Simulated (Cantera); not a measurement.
A perfectly stirred reactor is fed with C2H6 : O2 : N2 = 1 : 3.57 : 11.1 (molar parts), equivalence ratio 0.98, at 1.01 bar; it is adiabatic with a 598 K inlet, and is followed from long to short residence time, starting on the burning branch (τ in s: 0.16, 0.073, 0.033, 0.015, 0.0069, 0.0031, 0.0014, 0.00064, 0.00029, 0.00013, 6.1e-05, 2.8e-05, 1.3e-05).

Computed with Cantera and GRI-Mech 3.0 (53 species, 325 reactions).

Predict: blow-out, bracketed by the residence times tried; x(C2H6) at τ = 0.160 s; x(O2) at τ = 0.160 s; x(C2H4) at τ = 0.160 s; x(NO2) at τ = 0.160 s; x(CH3) at τ = 0.160 s; x(C2H6) at τ = 1.40 ms; x(O2) at τ = 1.40 ms; x(C2H4) at τ = 1.40 ms; x(NO2) at τ = 1.40 ms; x(CH3) at τ = 1.40 ms.


| Item | Value |
|---|---|
| blow-out, bracketed by the residence times tried | burning at 28.0 µs, out at 13.0 µs |
| x(C2H6) at τ = 0.160 s | 4.43e-8 |
| x(O2) at τ = 0.160 s | 0.0162 |
| x(C2H4) at τ = 0.160 s | 7.33e-8 |
| x(NO2) at τ = 0.160 s | 1.33e-6 |
| x(CH3) at τ = 0.160 s | 3.19e-7 |
| x(C2H6) at τ = 1.40 ms | 4.96e-6 |
| x(O2) at τ = 1.40 ms | 0.0247 |
| x(C2H4) at τ = 1.40 ms | 5.15e-6 |
| x(NO2) at τ = 1.40 ms | 1.21e-7 |
| x(CH3) at τ = 1.40 ms | 1.71e-5 |
